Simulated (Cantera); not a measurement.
A perfectly stirred reactor is fed with CH4 : O2 : N2 : CO2 = 1 : 4.55 : 23 : 4.7 (molar parts), equivalence ratio 0.44, at 8.50 bar; it is adiabatic with a 748 K inlet, and is followed from long to short residence time, starting on the burning branch (τ in s: 0.087, 0.037, 0.016, 0.0067, 0.0029, 0.0012, 0.00052, 0.00022, 9.5e-05, 4e-05, 1.7e-05, 7.3e-06, 3.1e-06).

Cantera simulation using GRI-Mech 3.0 (53 species, 325 reactions); the numbers are that mechanism's predictions, not measurements.

x: mole fraction; the columns are a selection and need not sum to one.

| τ (s) | T (K) | x CH4 | x O2 | x CO2 | x CH3 | x H2O2 | x CH2O |
|---|---|---|---|---|---|---|---|
| 0.087 | 1381 | 0.000114 | 0.0774 | 0.170 | [?] | 1.70e-7 | 1.16e-5 |
| 0.037 | 1370 | 0.000243 | 0.0782 | 0.169 | [?] | 4.80e-7 | 2.62e-5 |
| 0.016 | 1343 | 0.000586 | 0.0801 | 0.166 | [?] | 1.64e-6 | 6.50e-5 |
| 0.0067 | 748 | 0.0301 | 0.137 | 0.141 | 1.04e-11 | <1e-12 | 3.55e-12 |
| 0.0029 | 748 | 0.0301 | 0.137 | 0.141 | 4.45e-12 | <1e-12 | <1e-12 |
| 0.0012 | 748 | 0.0301 | 0.137 | 0.141 | 1.83e-12 | <1e-12 | <1e-12 |
| 0.00052 | 748 | 0.0301 | 0.137 | 0.141 | <1e-12 | <1e-12 | <1e-12 |
| 0.00022 | 748 | 0.0301 | 0.137 | 0.141 | <1e-12 | <1e-12 | <1e-12 |
| 9.5e-5 | 748 | 0.0301 | 0.137 | 0.141 | <1e-12 | <1e-12 | <1e-12 |
| 4.0e-5 | 748 | 0.0301 | 0.137 | 0.141 | <1e-12 | <1e-12 | <1e-12 |
| 1.7e-5 | 748 | 0.0301 | 0.137 | 0.141 | <1e-12 | <1e-12 | <1e-12 |
| 7.3e-6 | 748 | 0.0301 | 0.137 | 0.141 | <1e-12 | <1e-12 | <1e-12 |
| 3.1e-6 | 748 | 0.0301 | 0.137 | 0.141 | <1e-12 | <1e-12 | <1e-12 |

Fill in the missing entries.


- 0.087, x CH3: 4.26e-6
- 0.037, x CH3: 7.13e-6
- 0.016, x CH3: 1.15e-5
